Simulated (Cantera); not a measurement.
Input (Python, Cantera) and output of one run.

```python
import numpy as np
import cantera as ct

gas_names = """
    O3
""".split()
cond_names = """
    NbO(s) NbO(L) Nb(cr) Nb(L)
""".split()


# ... load() reads the species with a 1 bar reference pressure and builds the phases ...
species = {s.name: s for s in load("nasa_gas.yaml", gas_names) + load("nasa_condensed.yaml", cond_names)}
# Each term lists the table entries of one substance; the one whose range holds T is used.
reactions = {
    '3 NbO = 3 Nb + O3(g)':
        [(-3, ['NbO(s)', 'NbO(L)']), (3, ['Nb(cr)', 'Nb(L)']), (1, ['O3'])],
}


def pick(names, T):
    return next(species[n] for n in names if species[n].thermo.min_temp <= T <= species[n].thermo.max_temp)


results = []
for label, terms in reactions.items():
    print(label)
    print("     T/K   dH/kJ  dS/(J/K)   dG/kJ   log10 K")
    for T in [973, 1073, 1173, 1273, 1373, 1473, 1573, 1673, 1773, 1873, 1973]:
        used = [(nu, pick(names, T)) for nu, names in terms]
        dH = sum(nu * s.thermo.h(T) for nu, s in used) / 1e6
        dS = sum(nu * s.thermo.s(T) for nu, s in used) / 1e3
        dG = dH - T * dS / 1e3
        logK = -dG * 1e6 / (ct.gas_constant * T * np.log(10))
        results.append((label, T, dH, dS, dG, logK, [s.name for _, s in used]))
        print(f"{T:8g} {dH:8.1f} {dS:8.1f} {dG:8.1f} {logK:8.2f}")
```

It prints:

```
3 NbO = 3 Nb + O3(g)
     T/K   dH/kJ  dS/(J/K)   dG/kJ   log10 K
     973   1392.4    195.9   1201.8   -64.52
    1073   1390.9    194.4   1182.3   -57.55
    1173   1389.1    192.9   1162.9   -51.78
    1273   1387.3    191.4   1143.7   -46.93
    1373   1385.4    189.9   1124.6   -42.78
    1473   1383.4    188.6   1105.7   -39.21
    1573   1381.5    187.3   1086.9   -36.09
    1673   1379.7    186.2   1068.2   -33.35
    1773   1377.9    185.1   1049.7   -30.92
    1873   1376.3    184.3   1031.2   -28.76
    1973   1374.9    183.5   1012.8   -26.81
```

Source: NASA polynomial tables (part measured, part estimated), evaluated in Cantera. NbO: taken at fixed stoichiometry. Condensed species are held in their standard states even where they would react or evaporate.
